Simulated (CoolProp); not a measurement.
The fluid at 415 K and 6.81 MPa flows at 6.3 m/s in a round tube of 20 mm bore and 15 µm roughness, fully developed (64/Re and Nu = 3.66 if laminar; Colebrook and Gnielinski if turbulent). The same conditions are run with several fluids, on thermodynamics alone (safety and materials aside).

Values from CoolProp's reference Helmholtz-energy equation of state of each fluid (R1234ze(E): Thol 2016; R125: Lemmon 2005; c-C4F8 (RC318): Platzer 1990; propylene: Lemmon 2013; ethane: Bücker 2006). The equations of Platzer and Polt are older, rougher fits.

| fluid | Reynolds number | Darcy friction factor | pressure drop (Pa/m) | heat-transfer coefficient (W/(m² K)) | mass flow (kg/h) |
|---|---|---|---|---|---|
| R1234ze(E) | 1610000 | 0.0186 | 10900 | 14300 | 4200 |
| R125 | 1660000 | 0.0186 | 6450 | 6570 | 2490 |
| c-C4F8 (RC318) | 1380000 | 0.0186 | 17800 | 12100 | 6870 |
| propylene | 893000 | 0.0188 | 2620 | 6410 | 1010 |
| ethane | 595000 | 0.0190 | 1350 | 2980 | 511 |

Transport values come from each fluid's own correlations; those of R1234ze(E), c-C4F8 (RC318), propylene are estimates that may be off by 10 % or more.
